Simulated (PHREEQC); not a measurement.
# Acid rinse or clean: speciation

A solution holds 36 mmol/kgw HNO3, 2.9 mmol/kgw FeCl3 and 120 mmol/kgw MnSO4, at 55 °C. Closed to the air; pH follows from the charge balance.

Model: ion-association model, phreeqc.dat, run in PHREEQC.

Problem. Give the saturation index SI = log(IAP/K) of Hematite (Fe2O3), Goethite (FeOOH), before anything precipitates. Which could form?

Solution. Hematite +8.10; Goethite +2.98. Supersaturated: Hematite, Goethite. (pH 2.05.)

Constants without temperature data keep their 25 °C values here.
